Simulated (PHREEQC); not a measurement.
PHREEQC input (ion-association model, phreeqc.dat):

```
SOLUTION 1
  temp 25
  units mmol/kgw
  pH 7 charge
  Cl 46.075
  Na 0.075
  Fe(2) 23
END
```

Output (species under 1e-08 mol/kgw left out):

```
Initial solution 1.

-----------------------------Solution composition------------------------------

	Elements           Molality       Moles

	Cl                4.608e-02   4.608e-02
	Fe(2)             2.300e-02   2.300e-02
	Na                7.500e-05   7.500e-05

----------------------------Description of solution----------------------------

                                       pH  =   5.741      Charge balance
                                       pe  =   4.000
    Specific Conductance (µS/cm,  25°C)  = 4734
                        Density (g/cm³)  =   0.99961
                               Volume (L)  =   1.00331
                        Activity of water  =   0.999
                 Ionic strength (mol/kgw)  =   6.784e-02
                       Mass of water (kg)  =   1.000e+00
                 Total alkalinity (eq/kg)  =   7.843e-14
                       Temperature (°C)  =  25.00
                  Electrical balance (eq)  =   1.788e-11
 Percent error, 100*(Cat-|An|)/(Cat+|An|)  =   0.00
                               Iterations  =   5
                                  Total H  = 1.110124e+02
                                  Total O  = 5.550622e+01

----------------------------Distribution of species----------------------------

                                               Log       Log       Log    mole V
   Species          Molality    Activity  Molality  Activity     Gamma  cm³/mol

   H+              2.157e-06   1.815e-06    -5.666    -5.741    -0.075      0.00
   H2O             5.551e+01   9.988e-01     1.744    -0.001     0.000     18.07
Cl            4.608e-02
   Cl-             4.546e-02   3.609e-02    -1.342    -1.443    -0.100     18.29
   FeCl+           6.182e-04   4.967e-04    -3.209    -3.304    -0.095     (0)
Fe(2)         2.300e-02
   Fe+2            2.238e-02   9.971e-03    -1.650    -2.001    -0.351    -21.56
   FeCl+           6.182e-04   4.967e-04    -3.209    -3.304    -0.095     (0)
   FeOH+           2.150e-06   1.735e-06    -5.668    -5.761    -0.093     (0)
Na            7.500e-05
   Na+             7.500e-05   6.056e-05    -4.125    -4.218    -0.093     -1.16

------------------------------Saturation indices-------------------------------

  Phase               SI** log IAP   log K(298 K,   1 atm)

  H2(g)           -19.53    -22.63   -3.10  H2
  H2O(g)           -1.50     -0.00    1.50  H2O
  Halite           -7.23     -5.66    1.57  NaCl
  O2(g)           -44.22    -47.12   -2.89  O2

**For a gas, SI = log10(fugacity). Fugacity = pressure * phi / 1 atm.
  For ideal gases, phi = 1.
```

No solid was allowed to form. Complexes and solids missing from the database can't appear. Rows of some solids may be left out of the saturation table. The pe isn't typed and stays at its default of 4, so the indices of metals, sulfur and redox gases mean little.
